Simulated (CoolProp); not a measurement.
The fluid at 379.86 K and 10.3 MPa is throttled through a valve to 3.12 MPa with no heat exchange. The same conditions are run with several fluids, on thermodynamics alone (safety and materials aside).

Model: reference Helmholtz-energy equation of state of each fluid (ammonia: Gao 2020; n-butane: Bücker 2006; R113: Marx 1992; n-undecane: Aleksandrov 2011; diethyl ether: Thol 2014), in CoolProp.

```tsv
fluid	temperature change (K)	final phase	final density (kg/m³)
ammonia	-39.3	two-phase, vapour fraction 0.231	92.7
n-butane	-1.1	liquid	466
R113	+1.5	liquid	1360
n-undecane	+2.5	liquid	676
diethyl ether	+0.7	liquid	606
```
